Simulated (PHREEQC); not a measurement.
Part of a PHREEQC output (ion-association model, wateq4f.dat) (species under 1e-09 mol/kgw left out):

```
Initial solution 1.

-----------------------------Solution composition------------------------------

	Elements           Molality       Moles

	Na                1.100e-01   1.100e-01
	P                 5.200e-03   5.200e-03
	S(6)              1.100e-01   1.100e-01

----------------------------Description of solution----------------------------

                                       pH  =   1.412      Charge balance
                                       pe  =   4.000
                        Activity of water  =   0.995
                 Ionic strength (mol/kgw)  =   1.932e-01
                       Mass of water (kg)  =   1.000e+00
                 Total alkalinity (eq/kg)  =  -1.152e-01
                       Temperature (°C)  =  25.00
                  Electrical balance (eq)  =  -3.182e-14
 Percent error, 100*(Cat-|An|)/(Cat+|An|)  =  -0.00
                               Iterations  =  11
                                  Total H  = 1.111380e+02
                                  Total O  = 5.596702e+01

----------------------------Distribution of species----------------------------

                                               Log       Log       Log    mole V
   Species          Molality    Activity  Molality  Activity     Gamma  cm³/mol

   H+              4.843e-02   3.869e-02    -1.315    -1.412    -0.097      0.00
   H2O             5.551e+01   9.955e-01     1.744    -0.002     0.000     18.07
Na            1.100e-01
   Na+             1.037e-01   7.730e-02    -0.984    -1.112    -0.128     (0)
   NaSO4-          6.302e-03   4.715e-03    -2.201    -2.327    -0.126     (0)
P             5.200e-03
   H3PO4           4.176e-03   4.366e-03    -2.379    -2.360     0.019     (0)
   H2PO4-          1.024e-03   7.664e-04    -2.990    -3.116    -0.126     (0)
   HPO4-2          4.080e-09   1.230e-09    -8.389    -8.910    -0.521     (0)
S(6)          1.100e-01
   HSO4-           6.260e-02   4.578e-02    -1.203    -1.339    -0.136     (0)
   SO4-2           4.110e-02   1.217e-02    -1.386    -1.915    -0.529     (0)
   NaSO4-          6.302e-03   4.715e-03    -2.201    -2.327    -0.126     (0)

------------------------------Saturation indices-------------------------------

  Phase               SI** log IAP   log K(298 K,   1 atm)

  H2(g)           -10.82    -13.97   -3.15  H2
  H2O(g)           -1.51     -0.00    1.51  H2O
  Mirabilite       -3.04     -4.16   -1.11  Na2SO4:10H2O
  O2(g)           -61.54    -64.43   -2.89  O2
  Thenardite       -3.96     -4.14   -0.18  Na2SO4

**For a gas, SI = log10(fugacity). Fugacity = pressure * phi / 1 atm.
  For ideal gases, phi = 1.
```

Task: What share of the S does its main species hold, and what mean charge does dissolved S carry?

Result: HSO4- holds 57 % of the S; over all its species the charge per S is -1.37.

No solid was allowed to form. Complexes and solids missing from the database can't appear. H3PO4, which wateq4f.dat lacks, is added to it with the constant of phreeqc.dat. Rows of some solids may be left out of the saturation table. The pe isn't typed and stays at its default of 4, so the indices of metals, sulfur and redox gases mean little.
